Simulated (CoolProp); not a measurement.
A single-stage vapour-compression cycle with the fluid: evaporating at 272.15 K (dew point), condensing at 316.15 K (bubble point), superheat 8 K, subcooling 0 K, compressor efficiency 0.75, no pressure losses. The same conditions are run with several fluids, on thermodynamics alone (safety and materials aside).

The numbers come from the reference Helmholtz-energy equation of state of each fluid (isopentane: Lemmon 2006; hydrogen sulfide: Lemmon 2006; R365MFC: Lemmon 2016; R236EA: Rui 2013; R1132(E): Akasaka 2024; R134a: Tillner-Roth 1994) in CoolProp.

| fluid | cooling COP | pressure ratio | discharge temperature (K) | refrigerating effect (kJ/kg) | volumetric capacity (kJ/m³) |
|---|---|---|---|---|---|
| isopentane | 3.89 | 5.03 | 325.8 | 278 | 290 |
| hydrogen sulfide | 3.61 | 3.05 | 392.9 | 376 | 6140 |
| R365MFC | 3.85 | 6.38 | 323.0 | 154 | 174 |
| R236EA | 3.71 | 4.94 | 323.5 | 120 | 608 |
| R1132(E) | 3.40 | 3.25 | 350.6 | 178 | 4420 |
| R134a | 3.66 | 3.90 | 337.7 | 144 | 1930 |
